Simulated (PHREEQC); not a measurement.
# Brine

Dissolve 0.37 mol Na2SO4, 0.086 mol SrCl2 and 0.51 mol NaCl per kg of water at 20 °C. It is in equilibrium with CO2 at log p = -3.4 (atm). Otherwise closed; pH follows from the charge balance.

Model: Pitzer model, pitzer.dat, run in PHREEQC.

Q: Give the saturation index SI = log(IAP/K) of Celestite (SrSO4), Nahcolite (NaHCO3), Halite (NaCl), Mirabilite (Na2SO4:10H2O), Thenardite (Na2SO4), before anything precipitates. Which could form?

A: Celestite +2.88; Nahcolite -5.22; Halite -2.10; Mirabilite -0.70; Thenardite -1.73. Supersaturated: Celestite. (pH 5.74.)

In brines, pH and single-ion activities rest on the MacInnes convention.
